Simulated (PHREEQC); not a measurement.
PHREEQC input (ion-association model, phreeqc.dat):

```
SOLUTION 1
  temp 20
  units mol/kgw
  pH 7 charge
  S(6) 0.23
  Zn 0.11
  Na 0.087
END
```

Output (species under 1e-12 mol/kgw left out):

```
Initial solution 1.

-----------------------------Solution composition------------------------------

	Elements           Molality       Moles

	Na                8.700e-02   8.700e-02
	S(6)              2.300e-01   2.300e-01
	Zn                1.100e-01   1.100e-01

----------------------------Description of solution----------------------------

                                       pH  =   1.295      Charge balance
                                       pe  =   4.000
    Specific Conductance (µS/cm,  20°C)  = 28260
                        Density (g/cm³)  =   1.02557
                               Volume (L)  =   1.00572
                        Activity of water  =   0.993
                 Ionic strength (mol/kgw)  =   3.896e-01
                       Mass of water (kg)  =   1.000e+00
                 Total alkalinity (eq/kg)  =  -1.530e-01
                       Temperature (°C)  =  20.00
                  Electrical balance (eq)  =   3.097e-11
 Percent error, 100*(Cat-|An|)/(Cat+|An|)  =   0.00
                               Iterations  =   9
                                  Total H  = 1.111654e+02
                                  Total O  = 5.642622e+01

----------------------------Distribution of species----------------------------

                                               Log       Log       Log    mole V
   Species          Molality    Activity  Molality  Activity     Gamma  cm³/mol

   H+              6.555e-02   5.075e-02    -1.183    -1.295    -0.111      0.00
   H2O             5.551e+01   9.930e-01     1.744    -0.003     0.000     18.05
Na            8.700e-02
   Na+             8.118e-02   5.879e-02    -1.091    -1.231    -0.140     -0.98
   NaSO4-          5.821e-03   4.121e-03    -2.235    -2.385    -0.150     19.31
S(6)          2.300e-01
   HSO4-           8.745e-02   6.405e-02    -1.058    -1.193    -0.135     40.41
   SO4-2           6.304e-02   1.444e-02    -1.200    -1.840    -0.640     15.93
   ZnSO4           3.821e-02   4.180e-02    -1.418    -1.379     0.039     22.58
   Zn(SO4)2-2      1.774e-02   5.104e-03    -1.751    -2.292    -0.541    -12.17
   NaSO4-          5.821e-03   4.121e-03    -2.235    -2.385    -0.150     19.31
Zn            1.100e-01
   Zn+2            5.405e-02   1.284e-02    -1.267    -1.892    -0.624    -24.00
   ZnSO4           3.821e-02   4.180e-02    -1.418    -1.379     0.039     22.58
   Zn(SO4)2-2      1.774e-02   5.104e-03    -1.751    -2.292    -0.541    -12.17
   ZnOH+           2.557e-10   1.873e-10    -9.592    -9.728    -0.135     (0)

------------------------------Saturation indices-------------------------------

  Phase               SI** log IAP   log K(293 K,   1 atm)

  H2(g)           -10.63    -13.72   -3.09  H2
  H2O(g)           -1.64     -0.00    1.63  H2O
  O2(g)           -63.74    -66.59   -2.85  O2
  Zn(OH)2(e)      -10.81      0.69   11.50  Zn(OH)2

**For a gas, SI = log10(fugacity). Fugacity = pressure * phi / 1 atm.
  For ideal gases, phi = 1.
```

Precipitation was switched off in this run. Rows of some solids may be left out of the saturation table. The pe isn't typed and stays at its default of 4, so the indices of metals, sulfur and redox gases mean little. The printed conductance leaves out ions that have no diffusion coefficient in the database.
